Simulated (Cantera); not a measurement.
Reactions in the system F-Li-N

Source: NASA polynomial tables (part measured, part estimated), evaluated in Cantera. Values are per mole of reaction as written; species without (g) are pure solids or liquids, kept so even where they would boil at 1 bar.

2 Li3N + 3 F2(g) ⇌ 6 Li + 2 NF3(g)

```csv
T (K),ΔH° (kJ),ΔS° (J/K),ΔG° (kJ),log10 K,condensed phases
375,66.7,-34.3,79.6,-11.08,"Li3N(s), Li(s)"
425,67.5,-32.2,81.2,-9.99,"Li3N(s), Li(s)"
475,86.7,9.9,82.0,-9.01,"Li3N(s), Li(l)"
525,87.7,11.9,81.4,-8.10,"Li3N(s), Li(l)"
575,88.3,13.0,80.8,-7.34,"Li3N(s), Li(l)"
625,88.4,13.3,80.1,-6.70,"Li3N(s), Li(l)"
675,88.2,12.9,79.5,-6.15,"Li3N(s), Li(l)"
725,87.6,12.0,78.9,-5.68,"Li3N(s), Li(l)"
775,86.5,10.6,78.3,-5.28,"Li3N(s), Li(l)"
825,85.1,8.8,77.8,-4.93,"Li3N(s), Li(l)"
875,83.2,6.7,77.4,-4.62,"Li3N(s), Li(l)"
```
